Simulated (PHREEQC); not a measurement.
PHREEQC input (ion-association model, wateq4f.dat):

```
SOLUTION 1
  temp 25
  units mol/kgw
  pH 7 charge
  S(6) 0.0076
  Se(4) 4.4e-06
  Na 8.8e-06
END
```

Output:

```
Initial solution 1.

-----------------------------Solution composition------------------------------

	Elements           Molality       Moles

	Na                8.800e-06   8.800e-06
	S(6)              7.600e-03   7.600e-03
	Se(4)             4.400e-06   4.400e-06

----------------------------Description of solution----------------------------

                                       pH  =   1.968      Charge balance
                                       pe  =   4.000
                        Activity of water  =   1.000
                 Ionic strength (mol/kgw)  =   1.643e-02
                       Mass of water (kg)  =   1.000e+00
                 Total alkalinity (eq/kg)  =  -1.520e-02
                       Temperature (°C)  =  25.00
                  Electrical balance (eq)  =   4.414e-13
 Percent error, 100*(Cat-|An|)/(Cat+|An|)  =   0.00
                               Iterations  =   9
                                  Total H  = 1.110276e+02
                                  Total O  = 5.553663e+01

----------------------------Distribution of species----------------------------

                                               Log       Log       Log    mole V
   Species          Molality    Activity  Molality  Activity     Gamma  cm³/mol

   H+              1.201e-02   1.077e-02    -1.921    -1.968    -0.047      0.00
   OH-             1.060e-12   9.296e-13   -11.975   -12.032    -0.057     (0)
   H2O             5.551e+01   9.997e-01     1.744    -0.000     0.000     18.07
H(0)          1.635e-15
   H2              8.174e-16   8.205e-16   -15.088   -15.086     0.002     (0)
Na            8.800e-06
   Na+             8.684e-06   7.656e-06    -5.061    -5.116    -0.055     (0)
   NaSO4-          1.163e-07   1.029e-07    -6.934    -6.988    -0.053     (0)
O(0)          0.000e+00
   O2              0.000e+00   0.000e+00   -62.210   -62.208     0.002     (0)
S(6)          7.600e-03
   SO4-2           4.415e-03   2.681e-03    -2.355    -2.572    -0.217     (0)
   HSO4-           3.185e-03   2.806e-03    -2.497    -2.552    -0.055     (0)
   NaSO4-          1.163e-07   1.029e-07    -6.934    -6.988    -0.053     (0)
Se(4)         4.400e-06
   H2SeO3          3.703e-06   3.717e-06    -5.432    -5.430     0.002     (0)
   HSeO3-          6.975e-07   6.139e-07    -6.156    -6.212    -0.055     (0)
   SeO3-2          3.005e-13   1.803e-13   -12.522   -12.744    -0.222     (0)

------------------------------Saturation indices-------------------------------

  Phase               SI** log IAP   log K(298 K,   1 atm)

  H2(g)           -11.94    -15.09   -3.15  H2
  H2O(g)           -1.51     -0.00    1.51  H2O
  Mirabilite      -11.69    -12.81   -1.11  Na2SO4:10H2O
  O2(g)           -59.32    -62.21   -2.89  O2
  SeO2             -8.30    -16.68   -8.38  SeO2
  Thenardite      -12.62    -12.80   -0.18  Na2SO4

**For a gas, SI = log10(fugacity). Fugacity = pressure * phi / 1 atm.
  For ideal gases, phi = 1.
```

Precipitation was switched off in this run. Rows of some solids may be left out of the saturation table. The pe isn't typed and stays at its default of 4, so the indices of metals, sulfur and redox gases mean little.
